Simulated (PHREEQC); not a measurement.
Part of a PHREEQC output (ion-association model, wateq4f.dat) (species under 1e-09 mol/kgw left out):

```
Initial solution 1.

-----------------------------Solution composition------------------------------

	Elements           Molality       Moles

	S(6)              1.000e-02   1.000e-02
	Si                7.600e-07   7.600e-07

----------------------------Description of solution----------------------------

                                       pH  =   1.860      Charge balance
                                       pe  =   4.000
                        Activity of water  =   1.000
                 Ionic strength (mol/kgw)  =   2.110e-02
                       Mass of water (kg)  =   1.000e+00
                 Total alkalinity (eq/kg)  =  -2.000e-02
                       Temperature (°C)  =  20.00
                  Electrical balance (eq)  =  -3.841e-12
 Percent error, 100*(Cat-|An|)/(Cat+|An|)  =  -0.00
                               Iterations  =   9
                                  Total H  = 1.110324e+02
                                  Total O  = 5.554622e+01

----------------------------Distribution of species----------------------------

                                               Log       Log       Log    mole V
   Species          Molality    Activity  Molality  Activity     Gamma  cm³/mol

   H+              1.555e-02   1.381e-02    -1.808    -1.860    -0.051      0.00
   H2O             5.551e+01   9.996e-01     1.744    -0.000     0.000     18.05
S(6)          1.000e-02
   SO4-2           5.550e-03   3.207e-03    -2.256    -2.494    -0.238     (0)
   HSO4-           4.450e-03   3.871e-03    -2.352    -2.412    -0.061     (0)
Si            7.600e-07
   H4SiO4          7.600e-07   7.637e-07    -6.119    -6.117     0.002     (0)

------------------------------Saturation indices-------------------------------

  Phase               SI** log IAP   log K(293 K,   1 atm)

  Chalcedony       -2.51     -6.12   -3.61  SiO2
  Cristobalite     -2.46     -6.12   -3.66  SiO2
  H2(g)           -11.72    -14.85   -3.13  H2
  H2O(g)           -1.64     -0.00    1.64  H2O
  O2(g)           -61.47    -64.33   -2.85  O2
  Quartz           -2.06     -6.12   -4.06  SiO2
  Silicagel        -3.04     -6.12   -3.07  SiO2
  SiO2(a)          -3.36     -6.12   -2.75  SiO2

**For a gas, SI = log10(fugacity). Fugacity = pressure * phi / 1 atm.
  For ideal gases, phi = 1.
```

Task: What share of the S does its main species hold, and what mean charge does dissolved S carry?

Result: SO4-2 holds 56 % of the S; over all its species the charge per S is -1.56.

This is a speciation only: nothing precipitates in the calculation. Rows of some solids may be left out of the saturation table. The pe isn't typed and stays at its default of 4, so the indices of metals, sulfur and redox gases mean little.
